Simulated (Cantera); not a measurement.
Input (Python, Cantera):

```python
import numpy as np
import cantera as ct

gas = ct.Solution("gri30.yaml")
gas.TPX = 575, 1700000, {'C2H6': 1, 'O2': 8.14, 'N2': 30.6}
inlet = ct.Reservoir(gas, clone=True)
gas.equilibrate("HP")  # start burning
reactor = ct.IdealGasConstPressureReactor(gas, energy="on", clone=False)
exhaust = ct.Reservoir(gas, clone=True)
tau = [0.18, 0.086, 0.042, 0.021, 0.01, 0.005, 0.0025, 0.0012, 0.0006, 0.00029, 0.00014, 7.1e-05, 3.5e-05][0]
for a, b in ((inlet, reactor), (reactor, exhaust)):
    ct.MassFlowController(a, b, mdot=lambda t: reactor.mass / tau)
net = ct.ReactorNet([reactor])
show = ['C2H6', 'O2', 'C2H2', 'OH', 'H2O', 'CH2CO', 'CO']

rows = []
print(f"{'tau/s':>10s}{'T/K':>9s}" + "".join(f"{s:>11s}" for s in show))
for tau in [0.18, 0.086, 0.042, 0.021, 0.01, 0.005, 0.0025, 0.0012, 0.0006, 0.00029, 0.00014, 7.1e-05, 3.5e-05]:
    net.initial_time = 0.0
    net.advance(30 * tau)
    before = gas.X
    net.advance(40 * tau)
    drift = np.max(np.abs(gas.X - before) / (gas.X + 1e-9))
    rows.append([gas.T, *gas[show].X, drift])
    print(f"{tau:10.3e}{gas.T:9.1f}" + "".join(f"{x:11.3e}" for x in gas[show].X))
```

Result:

```
     tau/s      T/K       C2H6         O2       C2H2         OH        H2O      CH2CO         CO
 1.800e-01   1588.4  7.314e-07  1.153e-01  1.033e-06  8.296e-05  7.449e-02  1.619e-06  6.589e-05
 8.600e-02   1587.8  1.338e-06  1.154e-01  1.682e-06  9.486e-05  7.447e-02  2.971e-06  1.198e-04
 4.200e-02   1586.8  2.381e-06  1.154e-01  2.596e-06  1.088e-04  7.444e-02  5.286e-06  2.123e-04
 2.100e-02   1585.1  4.166e-06  1.155e-01  3.828e-06  1.235e-04  7.440e-02  9.202e-06  3.703e-04
 1.000e-02   1581.7  7.702e-06  1.157e-01  5.626e-06  1.386e-04  7.433e-02  1.680e-05  6.818e-04
 5.000e-03   1575.9  1.419e-05  1.161e-01  7.851e-06  1.477e-04  7.421e-02  3.025e-05  1.246e-03
 2.500e-03   1563.7  2.848e-05  1.169e-01  1.073e-05  1.429e-04  7.397e-02  5.831e-05  2.439e-03
 1.200e-03   1525.4  8.074e-05  1.194e-01  1.547e-05  1.002e-04  7.318e-02  1.499e-04  6.085e-03
 6.000e-04    575.0  2.516e-02  2.048e-01 -5.215e-18 -3.392e-29 -3.822e-15 -5.550e-17 -8.352e-16
 2.900e-04    575.0  2.516e-02  2.048e-01  5.320e-22  2.583e-29  3.898e-19  5.661e-21  8.520e-20
 1.400e-04    575.0  2.516e-02  2.048e-01  3.360e-23  1.389e-29  2.462e-20  3.576e-22  5.382e-21
 7.100e-05    575.0  2.516e-02  2.048e-01  2.123e-24  7.256e-30  1.555e-21  2.259e-23  3.399e-22
 3.500e-05    575.0  2.516e-02  2.048e-01  1.341e-25  3.643e-30  9.825e-23  1.427e-24  2.147e-23
```

Model: GRI-Mech 3.0 (53 species, 325 reactions), integrated in Cantera. The pressure lies above the range GRI-Mech 3.0 was tuned for (to about 10 atm).
